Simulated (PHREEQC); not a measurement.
Part of a PHREEQC output (ion-association model, phreeqc.dat) (species under 1e-09 mol/kgw left out):

```
Initial solution 1.

-----------------------------Solution composition------------------------------

	Elements           Molality       Moles

	F                 2.800e-02   2.800e-02
	Na                2.800e-02   2.800e-02

----------------------------Description of solution----------------------------

                                       pH  =   7.828      Charge balance
                                       pe  =   4.000
    Specific Conductance (µS/cm,  20°C)  = 2312
                        Density (g/cm³)  =   0.99945
                               Volume (L)  =   1.00172
                        Activity of water  =   0.999
                 Ionic strength (mol/kgw)  =   2.768e-02
                       Mass of water (kg)  =   1.000e+00
                 Total alkalinity (eq/kg)  =  -4.220e-13
                       Temperature (°C)  =  20.00
                  Electrical balance (eq)  =  -3.130e-11
 Percent error, 100*(Cat-|An|)/(Cat+|An|)  =  -0.00
                               Iterations  =   4
                                  Total H  = 1.110124e+02
                                  Total O  = 5.550622e+01

----------------------------Distribution of species----------------------------

                                               Log       Log       Log    mole V
   Species          Molality    Activity  Molality  Activity     Gamma  cm³/mol

   OH-             5.418e-07   4.604e-07    -6.266    -6.337    -0.071     -4.18
   H+              1.692e-08   1.485e-08    -7.772    -7.828    -0.056      0.00
   H2O             5.551e+01   9.991e-01     1.744    -0.000     0.000     18.05
F             2.800e-02
   F-              2.768e-02   2.352e-02    -1.558    -1.628    -0.071     -1.26
   NaF             3.194e-04   3.215e-04    -3.496    -3.493     0.003      7.06
   HF              4.763e-07   4.794e-07    -6.322    -6.319     0.003     12.26
   HF2-            4.852e-08   4.149e-08    -7.314    -7.382    -0.068     21.93
Na            2.800e-02
   Na+             2.768e-02   2.375e-02    -1.558    -1.624    -0.067     -1.57
   NaF             3.194e-04   3.215e-04    -3.496    -3.493     0.003      7.06

------------------------------Saturation indices-------------------------------

  Phase               SI** log IAP   log K(293 K,   1 atm)

  H2(g)           -23.70    -26.78   -3.09  H2
  H2O(g)           -1.63     -0.00    1.63  H2O
  O2(g)           -37.60    -40.45   -2.85  O2

**For a gas, SI = log10(fugacity). Fugacity = pressure * phi / 1 atm.
  For ideal gases, phi = 1.
```

Question: What share of the Na does its main species hold, and what mean charge does dissolved Na carry?

Answer: Na+ holds 99 % of the Na; over all its species the charge per Na is 0.99.

No solid was allowed to form. Complexes and solids missing from the database can't appear. Rows of some solids may be left out of the saturation table. The pe isn't typed and stays at its default of 4, so the indices of metals, sulfur and redox gases mean little.
